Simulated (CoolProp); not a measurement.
A single-stage vapour-compression cycle with the fluid: evaporating at 281.15 K (dew point), condensing at 330.15 K (bubble point), superheat 0 K, subcooling 0 K, compressor efficiency 0.85, no pressure losses. The same conditions are run with several fluids, on thermodynamics alone (safety and materials aside).

Values from CoolProp's reference Helmholtz-energy equation of state of each fluid (acetone: Lemmon 2006; R134a: Tillner-Roth 1994; cyclopentane: Gedanitz 2015; n-perfluorohexane: Gao 2022; C3F8 (R218): Lemmon 2006; R141b: Lemmon 2006).

| fluid | cooling COP | pressure ratio | discharge temperature (K) | refrigerating effect (kJ/kg) | volumetric capacity (kJ/m³) |
|---|---|---|---|---|---|
| acetone | 4.27 | 7.46 | 361.3 | 445 | 157 |
| R134a | 3.55 | 4.04 | 339.1 | 121 | 2280 |
| cyclopentane | 4.23 | 6.28 | 345.3 | … | 205 |
| n-perfluorohexane | 3.02 | 7.65 | 330.2 | 45.5 | 87.9 |
| C3F8 (R218) | 1.91 | … | 330.2 | 25.6 | 1320 |
| R141b | 4.14 | 5.65 | … | 177 | 361 |

Question: Some entries are withheld; supply them.

Answer: 
- cyclopentane, refrigerating effect (kJ/kg): 327
- C3F8 (R218), pressure ratio: 3.56
- R141b, discharge temperature (K): 340.8

The compression ends wet for: n-perfluorohexane; C3F8 (R218).
